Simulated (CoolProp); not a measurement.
The fluid at 298.15 K and 9.62 MPa flows at 1.3 m/s in a round tube of 2 mm bore and 45 µm roughness, fully developed (64/Re and Nu = 3.66 if laminar; Colebrook and Gnielinski if turbulent). The same conditions are run with several fluids, on thermodynamics alone (safety and materials aside).

The numbers come from the reference Helmholtz-energy equation of state of each fluid (C3F8 (R218): Lemmon 2006; R236FA: Pan 2012; CHF3 (R23): Penoncello 2003; isobutane: Bücker 2006; R404A: Lemmon 2003) in CoolProp. Blends and air are pseudo-pure fits.

```csv
fluid,Reynolds number,Darcy friction factor,pressure drop (Pa/m),heat-transfer coefficient (W/(m² K)),mass flow (kg/h)
C3F8 (R218),16300,0.0531,32000,4340,21.0
R236FA,___,___,32000,4350,20.6
CHF3 (R23),___,0.0521,___,8900,14.2
isobutane,___,___,13200,3860,8.35
R404A,___,0.0528,___,6050,16.4
```

Q: What belongs in the gaps?

A: 
- R236FA, Reynolds number: 10800
- R236FA, Darcy friction factor: 0.0541
- CHF3 (R23), Reynolds number: 31000
- CHF3 (R23), pressure drop (Pa/m): 21200
- isobutane, Reynolds number: 8470
- isobutane, Darcy friction factor: 0.0549
- R404A, Reynolds number: 18500
- R404A, pressure drop (Pa/m): 24900

Transport values come from each fluid's own correlations; those of C3F8 (R218), R236FA are estimates that may be off by 10 % or more.
